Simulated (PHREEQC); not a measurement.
Part of a PHREEQC output (ion-association model, phreeqc.dat) (species under 1e-09 mol/kgw left out):

```
Initial solution 1.

-----------------------------Solution composition------------------------------

	Elements           Molality       Moles

	Ca                3.690e-03   3.690e-03
	Cl                3.380e-03   3.380e-03
	Cu(2)             3.480e-05   3.480e-05
	K                 1.830e-03   1.830e-03
	Mg                1.980e-03   1.980e-03
	Mn(2)             5.790e-06   5.790e-06
	N(5)              1.760e-04   1.760e-04
	Na                2.440e-03   2.440e-03
	S(6)              3.990e-03   3.990e-03

----------------------------Description of solution----------------------------

                                       pH  =   3.580
                                       pe  =  10.400
    Specific Conductance (µS/cm,  87°C)  = 3527
                        Density (g/cm³)  =   0.96807
                               Volume (L)  =   1.03386
                        Activity of water  =   1.000
                 Ionic strength (mol/kgw)  =   1.748e-02
                       Mass of water (kg)  =   1.000e+00
                 Total alkalinity (eq/kg)  =  -4.977e-04
                       Temperature (°C)  =  87.00
                  Electrical balance (eq)  =   4.653e-03
 Percent error, 100*(Cat-|An|)/(Cat+|An|)  =  21.50
                               Iterations  =   5
                                  Total H  = 1.110129e+02
                                  Total O  = 5.552270e+01

----------------------------Distribution of species----------------------------

                                               Log       Log       Log    mole V
   Species          Molality    Activity  Molality  Activity     Gamma  cm³/mol

   H+              2.983e-04   2.630e-04    -3.525    -3.580    -0.055      0.00
   OH-             1.542e-09   1.324e-09    -8.812    -8.878    -0.066     -4.84
   H2O             5.551e+01   9.997e-01     1.744    -0.000     0.000     18.63
Ca            3.690e-03
   Ca+2            3.090e-03   1.746e-03    -2.510    -2.758    -0.248    -18.65
   CaSO4           5.959e-04   5.983e-04    -3.225    -3.223     0.002      8.73
   CaHSO4+         4.099e-06   3.531e-06    -5.387    -5.452    -0.065     (0)
Cl            3.380e-03
   Cl-             3.378e-03   2.904e-03    -2.471    -2.537    -0.066     17.17
   CuCl+           1.743e-06   1.500e-06    -5.759    -5.824    -0.065     -7.67
   MnCl+           3.328e-08   2.880e-08    -7.478    -7.541    -0.063      0.47
   CuCl2           4.058e-09   4.075e-09    -8.392    -8.390     0.002     69.07
Cu(2)         3.480e-05
   Cu+2            2.714e-05   1.555e-05    -4.566    -4.808    -0.242    -28.22
   CuSO4           5.911e-06   5.934e-06    -5.228    -5.227     0.002     17.18
   CuCl+           1.743e-06   1.500e-06    -5.759    -5.824    -0.065     -7.67
   CuCl2           4.058e-09   4.075e-09    -8.392    -8.390     0.002     69.07
K             1.830e-03
   K+              1.790e-03   1.537e-03    -2.747    -2.813    -0.066     10.12
   KSO4-           3.999e-05   3.469e-05    -4.398    -4.460    -0.062     33.83
Mg            1.980e-03
   Mg+2            1.195e-03   6.833e-04    -2.923    -3.165    -0.243    -23.99
   MgSO4           7.848e-04   7.880e-04    -3.105    -3.103     0.002      7.08
   MgOH+           1.114e-09   9.713e-10    -8.953    -9.013    -0.059     (0)
Mn(2)         5.790e-06
   Mn+2            4.251e-06   2.435e-06    -5.372    -5.613    -0.242    -20.62
   MnSO4           1.506e-06   1.512e-06    -5.822    -5.820     0.002      8.01
   MnCl+           3.328e-08   2.880e-08    -7.478    -7.541    -0.063      0.47
N(5)          1.760e-04
   NO3-            1.760e-04   1.506e-04    -3.754    -3.822    -0.068     32.38
Na            2.440e-03
   Na+             2.418e-03   2.089e-03    -2.617    -2.680    -0.063      0.32
   NaSO4-          2.192e-05   1.902e-05    -4.659    -4.721    -0.062      9.04
S(6)          3.990e-03
   SO4-2           2.341e-03   1.312e-03    -2.631    -2.882    -0.252     15.01
   MgSO4           7.848e-04   7.880e-04    -3.105    -3.103     0.002      7.08
   CaSO4           5.959e-04   5.983e-04    -3.225    -3.223     0.002      8.73
   HSO4-           1.953e-04   1.682e-04    -3.709    -3.774    -0.065     41.30
   KSO4-           3.999e-05   3.469e-05    -4.398    -4.460    -0.062     33.83
   NaSO4-          2.192e-05   1.902e-05    -4.659    -4.721    -0.062      9.04
   CuSO4           5.911e-06   5.934e-06    -5.228    -5.227     0.002     17.18
   CaHSO4+         4.099e-06   3.531e-06    -5.387    -5.452    -0.065     (0)
   MnSO4           1.506e-06   1.512e-06    -5.822    -5.820     0.002      8.01

------------------------------Saturation indices-------------------------------

  Phase               SI** log IAP   log K(360 K,   1 atm)

  Gypsum           -0.86     -5.64   -4.78  CaSO4:2H2O
  H2(g)           -28.21    -31.33   -3.12  H2
  H2O(g)           -0.21     -0.00    0.21  H2O
  Halite           -6.83     -5.22    1.61  NaCl
  Hausmannite     -15.73     32.60   48.33  Mn3O4
  Manganite        -9.81     15.53   25.34  MnOOH
  O2(g)           -10.04    -13.15   -3.11  O2
  Pyrochroite     -13.65      1.55   15.20  Mn(OH)2
  Pyrolusite       -3.66     29.51   33.16  MnO2:H2O
  Sylvite          -6.51     -5.35    1.16  KCl

**For a gas, SI = log10(fugacity). Fugacity = pressure * phi / 1 atm.
  For ideal gases, phi = 1.
```

**Question.** What share of the Cu does its main species hold, and what mean charge does dissolved Cu carry?

**Answer.** Cu+2 holds 78 % of the Cu; over all its species the charge per Cu is 1.61.

This is a speciation only: nothing precipitates in the calculation. Species that the database lacks are ignored. At this temperature some constants are extrapolated from 25 °C, and those without enthalpy data are left unchanged. Rows of some solids may be left out of the saturation table. Solids whose constants lack an enthalpy keep their 25 °C log K in the table.
